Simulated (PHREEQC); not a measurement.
0.028 g of hydrous ferric oxide (600 m²/g; 0.2 weak and 0.005 strong sites per Fe, Dzombak-Morel constants, diffuse double layer) in 1 kg of water with 0.1 mol/kgw of an inert sodium salt and 1.2e-07 mol/kgw CdCl2, at 25 °C; the pH is set by adding NaOH or the inert anion's acid. Oxygen is held at 0.21 atm. The system is closed to CO2. Nothing may precipitate in this run.

The series has 13 steps of pH, from 3 to 9.

All values are PHREEQC results (ion-association model, wateq4f.dat), not measurements.

**Question.** Near which pH is half of the Cd sorbed, and on which side is more sorbed?

**Answer.** Near pH 6.9, with more sorbed at higher pH.

Species that the database lacks are ignored. The oxide is taken as insoluble; below pH 4 it would dissolve.
